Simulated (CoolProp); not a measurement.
The fluid at 279.44 K and 0.0938 MPa expands adiabatically to 0.0453 MPa with isentropic efficiency 0.85. The same conditions are run with several fluids, on thermodynamics alone (safety and materials aside).

Computed with CoolProp (reference Helmholtz-energy equation of state of each fluid (R134a: Tillner-Roth 1994; 1-butene: Lemmon 2005; C2F6 (R116): Lemmon 2006; R124: de Vries 1995; isobutane: Bücker 2006)).

| fluid | work (kJ/kg) | final temperature (K) | final density (kg/m³) |
|---|---|---|---|
| R134a | 13.3 | 261.4 | 2.16 |
| 1-butene | 24.0 | 261.0 | 1.20 |
| C2F6 (R116) | 10.0 | 265.3 | 2.85 |
| R124 | 9.94 | 263.8 | 2.87 |
| isobutane | 23.3 | 263.1 | 1.22 |
